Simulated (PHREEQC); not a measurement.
A solution holds 0.0011 mol/kgw NaHCO3, 0.011 mol/kgw Na2HPO4 and 0.018 mol/kgw KCl, at 25 °C. Closed to the air; pH follows from the charge balance.

The numbers come from PHREEQC with the ion-association model, phreeqc.dat.

No solid was allowed to form.

Order these C species by the share of C that they hold, largest first: HCO3-, NaCO3-, NaHCO3, CO2, CO3-2.

HCO3- (91 %), CO3-2 (6.6 %), NaCO3- (1.3 %), NaHCO3 (0.79 %), CO2 (0.19 %)

The pH is 8.94 and the ionic strength 0.0513 mol/kgw.
